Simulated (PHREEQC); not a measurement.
Make-up at 53 °C: 0.00092 mol/kgw Na2SiF6. Closed to the air; pH follows from the charge balance.

Equilibrium calculation in PHREEQC: ion-association model, wateq4f.dat.

**Question.** Give the saturation index SI = log(IAP/K) of SiO2(a) (SiO2), Quartz (SiO2), Chalcedony (SiO2), before anything precipitates. Which could form?

**Answer.** SiO2(a) -0.66; Quartz +0.44; Chalcedony +0.09. Supersaturated: Quartz, Chalcedony. (pH 3.31.)

Away from 25 °C the constants follow the database's enthalpies or fits; those with neither stay at their 25 °C values. SiF6-2 is the database's only silicon fluoride.
